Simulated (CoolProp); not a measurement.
The fluid at 293.15 K and 13.2 MPa is throttled through a valve to 5.08 MPa with no heat exchange. The same conditions are run with several fluids, on thermodynamics alone (safety and materials aside).

The numbers come from the reference Helmholtz-energy equation of state of each fluid (acetone: Lemmon 2006; ethanol: Schroeder 2014; dodecamethylpentasiloxane (MD3M): Thol 2019; R115: Lemmon 2016; methanol: de Reuck 1993) in CoolProp.

Problem. Rank acetone, ethanol, dodecamethylpentasiloxane (MD3M), R115, methanol by temperature change (K), highest first.

Solution. dodecamethylpentasiloxane (MD3M) (+3.8), ethanol (+3.0), acetone (+2.9), methanol (+2.7), R115 (+1.2)

| fluid | final density (kg/m³) |
|---|---|
| acetone | 792 |
| ethanol | 791 |
| dodecamethylpentasiloxane (MD3M) | 877 |
| R115 | 1350 |
| methanol | 793 |
